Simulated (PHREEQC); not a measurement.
Predominance of Mn at 25 °C: total Mn 2e-06 mol/kgw, in an inert sodium salt; pH is set by adding NaOH or an inert acid, and the ionic strength runs from 0.10 to 0.24 mol/kgw over the map. No CO2 enters from the air. The second axis is pe, inside the stability field of water, with full redox equilibrium. Only these solids could form: Pyrochroite, Pyrolusite, Manganite, Hausmannite, Bixbyite.  Each point names the form that holds most of the Mn.

All values are PHREEQC results (ion-association model, wateq4f.dat), not measurements.

Which form predominates at each of these points? (1) pH 10, pe 8 (Eh 0.47 V); (2) pH 12, pe 6 (Eh 0.35 V); (3) pH 12, pe 0 (Eh 0.00 V); (4) pH 11, pe 1 (Eh 0.06 V); (5) pH 1, pe 15 (Eh 0.89 V); (6) pH 13, pe -8 (Eh -0.47 V).

(1) Pyrolusite (solid); (2) Pyrolusite (solid); (3) Hausmannite (solid); (4) Hausmannite (solid); (5) Mn+2; (6) Pyrochroite (solid).

Phases and species missing from the database can't appear, and slow reactions may keep a real system off this map.
